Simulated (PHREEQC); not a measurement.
Part of a PHREEQC output (ion-association model, phreeqc.dat) (species under 1e-09 mol/kgw left out):

```
Initial solution 1.

-----------------------------Solution composition------------------------------

	Elements           Molality       Moles

	C(4)              1.000e-03   1.000e-03
	K                 3.000e-02   3.000e-02
	N(5)              1.500e-03   1.500e-03
	S(6)              1.500e-02   1.500e-02

----------------------------Description of solution----------------------------

                                       pH  =   3.209      Charge balance
                                       pe  =   4.000
    Specific Conductance (µS/cm,  50°C)  = 6099
                        Density (g/cm³)  =   0.99010
                               Volume (L)  =   1.01278
                        Activity of water  =   0.999
                 Ionic strength (mol/kgw)  =   4.151e-02
                       Mass of water (kg)  =   1.000e+00
                 Total alkalinity (eq/kg)  =  -1.500e-03
                       Total CO2 (mol/kg)  =   1.000e-03
                       Temperature (°C)  =  50.00
                  Electrical balance (eq)  =  -1.593e-14
 Percent error, 100*(Cat-|An|)/(Cat+|An|)  =  -0.00
                               Iterations  =   8
                                  Total H  = 1.110139e+02
                                  Total O  = 5.557272e+01

----------------------------Distribution of species----------------------------

                                               Log       Log       Log    mole V
   Species          Molality    Activity  Molality  Activity     Gamma  cm³/mol

   H+              7.226e-04   6.184e-04    -3.141    -3.209    -0.068      0.00
   H2O             5.551e+01   9.992e-01     1.744    -0.000     0.000     18.23
C(4)          1.000e-03
   CO2             9.989e-04   1.009e-03    -3.000    -2.996     0.004     35.66
   HCO3-           1.014e-06   8.438e-07    -5.994    -6.074    -0.080     25.98
   (CO2)2          3.782e-08   3.818e-08    -7.422    -7.418     0.004     71.32
K             3.000e-02
   K+              2.828e-02   2.313e-02    -1.549    -1.636    -0.087      9.75
   KSO4-           1.719e-03   1.431e-03    -2.765    -2.844    -0.080     34.54
N(5)          1.500e-03
   NO3-            1.500e-03   1.218e-03    -2.824    -2.914    -0.091     31.36
S(6)          1.500e-02
   SO4-2           1.250e-02   5.888e-03    -1.903    -2.230    -0.327     16.88
   KSO4-           1.719e-03   1.431e-03    -2.765    -2.844    -0.080     34.54
   HSO4-           7.784e-04   6.418e-04    -3.109    -3.193    -0.084     41.46

------------------------------Saturation indices-------------------------------

  Phase               SI** log IAP   log K(323 K,   1 atm)

  CO2(g)           -1.29     -3.00   -1.71  CO2
  H2(g)           -14.53    -17.67   -3.14  H2
  H2O(g)           -0.92     -0.00    0.92  H2O
  O2(g)           -46.57    -49.60   -3.03  O2

**For a gas, SI = log10(fugacity). Fugacity = pressure * phi / 1 atm.
  For ideal gases, phi = 1.
```

Task: What share of the K does its main species hold, and what mean charge does dissolved K carry?

Result: K+ holds 94 % of the K; over all its species the charge per K is 0.89.

Precipitation was switched off in this run. Species that the database lacks are ignored. Away from 25 °C the constants follow the database's enthalpies or fits; those with neither stay at their 25 °C values. Rows of some solids may be left out of the saturation table. The pe isn't typed and stays at its default of 4, so the indices of metals, sulfur and redox gases mean little. Solids whose constants lack an enthalpy keep their 25 °C log K in the table.
